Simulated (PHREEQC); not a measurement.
PHREEQC input (Pitzer model, pitzer.dat):

```
SOLUTION 1
  temp 20
  units mmol/kgw
  pH 7 charge
  Cl 48
  Ca 24
  S(6) 0.0092
  Na 0.0184
  Si 0.011
END
```

Output:

```
Initial solution 1.

-----------------------------Solution composition------------------------------

	Elements           Molality       Moles

	Ca                2.400e-02   2.400e-02
	Cl                4.800e-02   4.800e-02
	Na                1.840e-05   1.840e-05
	S(6)              9.200e-06   9.200e-06
	Si                1.100e-05   1.100e-05

----------------------------Description of solution----------------------------

                                       pH  =   7.012      Charge balance
                                       pe  =   4.000
    Specific Conductance (µS/cm,  20°C)  = 4623
                        Density (g/cm³)  =   1.00042
                               Volume (L)  =   1.00225
                        Activity of water  =   0.999
                 Ionic strength (mol/kgw)  =   7.203e-02
                       Mass of water (kg)  =   1.000e+00
                 Total alkalinity (eq/kg)  =   9.208e-18
                       Temperature (°C)  =  20.00
                  Electrical balance (eq)  =   2.445e-13
 Percent error, 100*(Cat-|An|)/(Cat+|An|)  =   0.00
                               Iterations  =   6
                         Gamma iterations  =   3
                      Osmotic coefficient  =   0.88094
                         Density of water  =   0.99820
                                  Total H  = 1.110125e+02
                                  Total O  = 5.550630e+01

----------------------------Distribution of species----------------------------

                                                    MacInnes  MacInnes
                                MacInnes       Log       Log       Log    mole V
   Species          Molality    Activity  Molality  Activity     Gamma  cm³/mol

   H+              1.197e-07   9.727e-08    -6.922    -7.012    -0.090      0.00
   OH-             1.008e-07   7.030e-08    -6.997    -7.153    -0.156     -4.04
   H2O             5.551e+01   9.989e-01     1.744    -0.000     0.000     18.05
Ca            2.400e-02
   Ca+2            2.400e-02   1.025e-02    -1.620    -1.989    -0.369    -17.62
Cl            4.800e-02
   Cl-             4.800e-02   3.800e-02    -1.319    -1.420    -0.101     18.12
Na            1.840e-05
   Na+             1.840e-05   1.478e-05    -4.735    -4.830    -0.095     -1.43
S(6)          9.200e-06
   SO4-2           9.200e-06   2.133e-06    -5.036    -5.671    -0.635     14.92
   HSO4-           2.103e-11   1.722e-11   -10.677   -10.764    -0.087     40.12
Si            1.100e-05
   H4SiO4          1.098e-05   1.111e-05    -4.959    -4.954     0.005     52.53
   H3SiO4-         1.890e-08   1.407e-08    -7.723    -7.852    -0.128     28.05
   H2SiO4-2        2.238e-14   7.035e-15   -13.650   -14.153    -0.503     (0)

------------------------------Saturation indices-------------------------------

  Phase               SI** log IAP   log K(293 K,   1 atm)

  Chalcedony       -1.34     -4.95   -3.61  SiO2
  Glauberite      -17.68    -22.99   -5.31  Na2Ca(SO4)2
  Gypsum           -3.06     -7.66   -4.60  CaSO4:2H2O
  H2O(g)           -1.63     -0.00    1.63  H2O
  Halite           -7.82     -6.25    1.57  NaCl
  Mirabilite      -13.87    -15.34   -1.46  Na2SO4:10H2O
  Portlandite     -11.11    -16.30   -5.19  Ca(OH)2
  Quartz           -0.90     -4.95   -4.05  SiO2
  SiO2(a)          -2.25     -4.95   -2.71  SiO2
  Thenardite      -15.06    -15.33   -0.28  Na2SO4

**For a gas, SI = log10(fugacity). Fugacity = pressure * phi / 1 atm.
  For ideal gases, phi = 1.
```

Precipitation was switched off in this run. Complexes and solids missing from the database can't appear. Rows of some solids may be left out of the saturation table. The pe isn't typed and stays at its default of 4, so the indices of metals, sulfur and redox gases mean little.
